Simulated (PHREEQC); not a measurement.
HCl is added in steps, without added water, to 1 kg of water holding 0.0023 mol Na2S, 0.00036 mol NaHCO3 and 4.2e-05 mol NaAsO2, at 20 °C. No oxygen is let in. CO2 from the air is kept out. Solids allowed: Arsenolite, As2S3(am), Halite, Nahcolite, Natron. Others were left out.

Base run: PHREEQC, ion-association model, wateq4f.dat. Each further column changes one thing. The table gives AsS(OH)(HS)- (mol/kgw).

| HCl added (mol) | base | metal-ligand complexes left out | Davies equation for every ion | Debye-Hückel limiting law | all activity coefficients set to 1 |
|---|---|---|---|---|---|
| 0 | 4.37e-6 | 4.36e-6 | 4.37e-6 | 4.37e-6 | 4.36e-6 |
| 0.001425 | 2.24e-5 | 2.24e-5 | 2.25e-5 | 2.25e-5 | 2.22e-5 |
| 0.003325 | 4.20e-5 | 4.20e-5 | 4.20e-5 | 4.20e-5 | 4.20e-5 |
| 0.00475 | 4.12e-5 | 4.12e-5 | 4.12e-5 | 4.12e-5 | 4.12e-5 |
| 0.006175 | 2.46e-7 | 2.46e-7 | 2.49e-7 | 2.53e-7 | 2.11e-7 |
| 0.008075 | 9.58e-8 | 9.58e-8 | 9.70e-8 | 9.91e-8 | 8.04e-8 |
| 0.0095 | 6.62e-8 | 6.62e-8 | 6.72e-8 | 6.89e-8 | 5.49e-8 |
| 0.01093 | 5.09e-8 | 5.09e-8 | 5.17e-8 | 5.32e-8 | 4.17e-8 |
| 0.01282 | 3.90e-8 | 3.90e-8 | 3.97e-8 | 4.11e-8 | 3.16e-8 |
| 0.01425 | 3.33e-8 | 3.33e-8 | 3.40e-8 | 3.53e-8 | 2.67e-8 |
| 0.01568 | 2.91e-8 | 2.91e-8 | 2.97e-8 | 3.10e-8 | 2.31e-8 |
| 0.01758 | 2.50e-8 | 2.50e-8 | 2.55e-8 | 2.68e-8 | 1.96e-8 |
| 0.019 | 2.26e-8 | 2.26e-8 | 2.31e-8 | 2.43e-8 | 1.76e-8 |

The polysulfide entries of wateq4f.dat were taken out for this run.
